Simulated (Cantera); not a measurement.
Standard-state values (1 bar) from the NASA 1993 polynomials, evaluated with Cantera. Values are per mole of reaction as written; species without (g) are pure solids or liquids, kept so even where they would boil at 1 bar.

Q: Between 875 and 1275 K, where is each reaction favourable under standard conditions?
- 5 O(g) + 2 CrN ⇌ Cr₂O₃ + 2 NO(g)

A: 
- 5 O(g) + 2 CrN ⇌ Cr₂O₃ + 2 NO(g): ΔG° is -1622 kJ at 875 K and -1458 kJ at 1275 K; it stays negative (K > 1). ΔH° is -1984 kJ and ΔS° -413 J/K at 1275 K.
